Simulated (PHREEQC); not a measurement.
PHREEQC input (ion-association model, wateq4f.dat):

```
SOLUTION 1
  temp 10
  units mol/kgw
  pH 7 charge
  N(5) 0.01459
  Cd 0.0072
  F 0.11
  Na 0.00019
  C(4) 1 CO2(g) -1
END
```

Output (species under 1e-10 mol/kgw left out):

```
Initial solution 1.

-----------------------------Solution composition------------------------------

	Elements           Molality       Moles

	C(4)              5.341e-03   5.341e-03  Equilibrium with CO2(g)
	Cd                7.200e-03   7.200e-03
	F                 1.100e-01   1.100e-01
	N(5)              1.459e-02   1.459e-02
	Na                1.900e-04   1.900e-04

----------------------------Description of solution----------------------------

                                       pH  =   2.072      Charge balance
                                       pe  =   4.000
                        Activity of water  =   0.998
                 Ionic strength (mol/kgw)  =   3.037e-02
                       Mass of water (kg)  =   1.000e+00
                 Total alkalinity (eq/kg)  =  -1.100e-01
                       Total CO2 (mol/kg)  =   5.341e-03
                       Temperature (°C)  =  10.00
                  Electrical balance (eq)  =  -4.692e-14
 Percent error, 100*(Cat-|An|)/(Cat+|An|)  =  -0.00
                               Iterations  =  12
                                  Total H  = 1.111224e+02
                                  Total O  = 5.556067e+01

----------------------------Distribution of species----------------------------

                                               Log       Log       Log    mole V
   Species          Molality    Activity  Molality  Activity     Gamma  cm³/mol

   H+              9.668e-03   8.471e-03    -2.015    -2.072    -0.057      0.00
   H2O             5.551e+01   9.978e-01     1.744    -0.001     0.000     18.02
C(4)          5.341e-03
   CO2             5.341e-03   5.378e-03    -2.272    -2.269     0.003     (0)
   HCO3-           2.540e-07   2.180e-07    -6.595    -6.662    -0.066     (0)
   CdHCO3+         2.842e-08   2.423e-08    -7.546    -7.616    -0.069     (0)
Cd            7.200e-03
   Cd+2            6.657e-03   3.515e-03    -2.177    -2.454    -0.277     (0)
   CdF+            3.381e-04   2.882e-04    -3.471    -3.540    -0.069     (0)
   CdNO3+          2.000e-04   1.705e-04    -3.699    -3.768    -0.069     (0)
   CdF2            4.682e-06   4.714e-06    -5.330    -5.327     0.003     (0)
   CdHCO3+         2.842e-08   2.423e-08    -7.546    -7.616    -0.069     (0)
F             1.100e-01
   HF              6.327e-02   6.372e-02    -1.199    -1.196     0.003     (0)
   H2F2            1.772e-02   1.784e-02    -1.752    -1.749     0.003     (0)
   F-              7.694e-03   6.513e-03    -2.114    -2.186    -0.072     (0)
   HF2-            1.626e-03   1.377e-03    -2.789    -2.861    -0.072     (0)
   CdF+            3.381e-04   2.882e-04    -3.471    -3.540    -0.069     (0)
   CdF2            4.682e-06   4.714e-06    -5.330    -5.327     0.003     (0)
   NaF             6.021e-07   6.064e-07    -6.220    -6.217     0.003     (0)
N(5)          1.459e-02
   NO3-            1.439e-02   1.213e-02    -1.842    -1.916    -0.074     (0)
   CdNO3+          2.000e-04   1.705e-04    -3.699    -3.768    -0.069     (0)
Na            1.900e-04
   Na+             1.894e-04   1.618e-04    -3.723    -3.791    -0.068     (0)
   NaF             6.021e-07   6.064e-07    -6.220    -6.217     0.003     (0)

------------------------------Saturation indices-------------------------------

  Phase               SI** log IAP   log K(283 K,   1 atm)

  Cd(gamma)       -24.75    -10.45   14.29  Cd
  Cd(OH)2         -11.96      1.69   13.65  Cd(OH)2
  Cd(OH)2(a)      -12.85      1.69   14.54  Cd(OH)2
  CdF2             -4.22     -6.83   -2.60  CdF2
  CdMetal         -24.64    -10.45   14.19  Cd
  CO2(g)           -1.00     -2.27   -1.27  CO2
  H2(g)           -12.14    -15.23   -3.08  H2
  H2O(g)           -1.92     -0.00    1.92  H2O
  Monteponite     -13.04      1.69   14.73  CdO
  Nahcolite        -9.76    -10.45   -0.69  NaHCO3
  Natron          -20.75    -22.67   -1.92  Na2CO3:10H2O
  O2(g)           -64.26    -67.03   -2.77  O2
  Otavite          -5.43    -17.53  -12.10  CdCO3
  Thermonatrite   -22.89    -22.66    0.23  Na2CO3:H2O
  Trona           -33.02    -33.11   -0.10  NaHCO3:Na2CO3:2H2O

**For a gas, SI = log10(fugacity). Fugacity = pressure * phi / 1 atm.
  For ideal gases, phi = 1.
```

This is a speciation only: nothing precipitates in the calculation. Species that the database lacks are ignored. wateq4f.dat counts part of the HF as a dimer, H2F2, which phreeqc.dat doesn't know; its constant is uncertain. At this temperature some constants are extrapolated from 25 °C, and those without enthalpy data are left unchanged. Rows of some solids may be left out of the saturation table. The pe isn't typed and stays at its default of 4, so the indices of metals, sulfur and redox gases mean little. Solids whose constants lack an enthalpy keep their 25 °C log K in the table.
